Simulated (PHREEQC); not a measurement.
PHREEQC input (ion-association model, wateq4f.dat):

```
SOLUTION 1
  temp 25
  units mmol/kgw
  pH 7 charge
  S(6) 0.47
  Ag 0.94
  N(5) 4.964
  Zn 0.132
END
```

Output (species under 1e-08 mol/kgw left out):

```
Initial solution 1.

-----------------------------Solution composition------------------------------

	Elements           Molality       Moles

	Ag                9.400e-04   9.400e-04
	N(5)              4.964e-03   4.964e-03
	S(6)              4.700e-04   4.700e-04
	Zn                1.320e-04   1.320e-04

----------------------------Description of solution----------------------------

                                       pH  =   2.371      Charge balance
                                       pe  =   4.000
                        Activity of water  =   1.000
                 Ionic strength (mol/kgw)  =   6.248e-03
                       Mass of water (kg)  =   1.000e+00
                 Total alkalinity (eq/kg)  =  -4.700e-03
                       Temperature (°C)  =  25.00
                  Electrical balance (eq)  =   1.473e-15
 Percent error, 100*(Cat-|An|)/(Cat+|An|)  =   0.00
                               Iterations  =   9
                                  Total H  = 1.110171e+02
                                  Total O  = 5.552299e+01

----------------------------Distribution of species----------------------------

                                               Log       Log       Log    mole V
   Species          Molality    Activity  Molality  Activity     Gamma  cm³/mol

   H+              4.588e-03   4.255e-03    -2.338    -2.371    -0.033      0.00
   H2O             5.551e+01   9.998e-01     1.744    -0.000     0.000     18.07
Ag            9.400e-04
   Ag+             9.334e-04   8.584e-04    -3.030    -3.066    -0.036     (0)
   AgSO4-          4.552e-06   4.186e-06    -5.342    -5.378    -0.036     (0)
   AgNO3           2.001e-06   2.004e-06    -5.699    -5.698     0.001     (0)
N(5)          4.964e-03
   NO3-            4.962e-03   4.553e-03    -2.304    -2.342    -0.037     (0)
   AgNO3           2.001e-06   2.004e-06    -5.699    -5.698     0.001     (0)
S(6)          4.700e-04
   SO4-2           3.476e-04   2.501e-04    -3.459    -3.602    -0.143     (0)
   HSO4-           1.124e-04   1.035e-04    -3.949    -3.985    -0.036     (0)
   ZnSO4           5.376e-06   5.383e-06    -5.270    -5.269     0.001     (0)
   AgSO4-          4.552e-06   4.186e-06    -5.342    -5.378    -0.036     (0)
   Zn(SO4)2-2      1.530e-08   1.094e-08    -7.815    -7.961    -0.146     (0)
Zn            1.320e-04
   Zn+2            1.266e-04   9.182e-05    -3.898    -4.037    -0.140     (0)
   ZnSO4           5.376e-06   5.383e-06    -5.270    -5.269     0.001     (0)
   Zn(SO4)2-2      1.530e-08   1.094e-08    -7.815    -7.961    -0.146     (0)

------------------------------Saturation indices-------------------------------

  Phase               SI** log IAP   log K(298 K,   1 atm)

  Ag2O            -13.97     -1.39   12.58  Ag2O
  AgMetal           6.44     -7.07  -13.51  Ag
  Bianchite        -5.87     -7.64   -1.76  ZnSO4:6H2O
  Goslarite        -5.68     -7.64   -1.96  ZnSO4:7H2O
  H2(g)           -12.74    -15.89   -3.15  H2
  H2O(g)           -1.51     -0.00    1.51  H2O
  O2(g)           -57.70    -60.60   -2.89  O2
  Zincite(c)      -10.43      0.71   11.14  ZnO
  Zincosite       -10.65     -7.64    3.01  ZnSO4
  Zn(NO3)2:6H2O   -12.16     -8.72    3.44  Zn(NO3)2:6H2O
  Zn(OH)2-a       -11.75      0.70   12.45  Zn(OH)2
  Zn(OH)2-b       -11.05      0.70   11.75  Zn(OH)2
  Zn(OH)2-c       -11.50      0.70   12.20  Zn(OH)2
  Zn(OH)2-e       -10.80      0.70   11.50  Zn(OH)2
  Zn(OH)2-g       -11.01      0.70   11.71  Zn(OH)2
  Zn2(OH)2SO4     -14.43     -6.93    7.50  Zn2(OH)2SO4
  Zn3O(SO4)2      -33.59    -14.57   19.02  ZnO:2ZnSO4
  Zn4(OH)6SO4     -33.92     -5.52   28.40  Zn4(OH)6SO4
  ZnMetal         -37.79    -12.04   25.76  Zn
  ZnO(a)          -10.60      0.71   11.31  ZnO
  ZnSO4:H2O        -7.07     -7.64   -0.57  ZnSO4:H2O

**For a gas, SI = log10(fugacity). Fugacity = pressure * phi / 1 atm.
  For ideal gases, phi = 1.
```

No solid was allowed to form. Complexes and solids missing from the database can't appear. Rows of some solids may be left out of the saturation table. The pe isn't typed and stays at its default of 4, so the indices of metals, sulfur and redox gases mean little.
